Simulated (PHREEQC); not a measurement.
PHREEQC input (ion-association model, phreeqc.dat):

```
SOLUTION 1
  temp 20
  units mmol/kgw
  pH 7 charge
  Cl 26
  Ba 13
END
```

Output (species under 1e-10 mol/kgw left out):

```
Initial solution 1.

-----------------------------Solution composition------------------------------

	Elements           Molality       Moles

	Ba                1.300e-02   1.300e-02
	Cl                2.600e-02   2.600e-02

----------------------------Description of solution----------------------------

                                       pH  =   7.067      Charge balance
                                       pe  =   4.000
    Specific Conductance (µS/cm,  20°C)  = 2701
                        Density (g/cm³)  =   1.00060
                               Volume (L)  =   1.00211
                        Activity of water  =   0.999
                 Ionic strength (mol/kgw)  =   3.900e-02
                       Mass of water (kg)  =   1.000e+00
                 Total alkalinity (eq/kg)  =   6.869e-20
                       Temperature (°C)  =  20.00
                  Electrical balance (eq)  =  -5.541e-18
 Percent error, 100*(Cat-|An|)/(Cat+|An|)  =  -0.00
                               Iterations  =   4
                                  Total H  = 1.110124e+02
                                  Total O  = 5.550622e+01

----------------------------Distribution of species----------------------------

                                               Log       Log       Log    mole V
   Species          Molality    Activity  Molality  Activity     Gamma  cm³/mol

   H+              9.919e-08   8.577e-08    -7.004    -7.067    -0.063      0.00
   OH-             9.621e-08   7.976e-08    -7.017    -7.098    -0.081     -4.14
   H2O             5.551e+01   9.993e-01     1.744    -0.000     0.000     18.05
Ba            1.300e-02
   Ba+2            1.300e-02   6.347e-03    -1.886    -2.197    -0.311    -12.58
   BaOH+           2.981e-09   2.506e-09    -8.526    -8.601    -0.075     (0)
Cl            2.600e-02
   Cl-             2.600e-02   2.162e-02    -1.585    -1.665    -0.080     18.06

------------------------------Saturation indices-------------------------------

  Phase               SI** log IAP   log K(293 K,   1 atm)

  H2(g)           -22.17    -25.26   -3.09  H2
  H2O(g)           -1.63     -0.00    1.63  H2O
  O2(g)           -40.64    -43.50   -2.85  O2

**For a gas, SI = log10(fugacity). Fugacity = pressure * phi / 1 atm.
  For ideal gases, phi = 1.
```

Precipitation was switched off in this run. Complexes and solids missing from the database can't appear. Rows of some solids may be left out of the saturation table. The pe isn't typed and stays at its default of 4, so the indices of metals, sulfur and redox gases mean little.
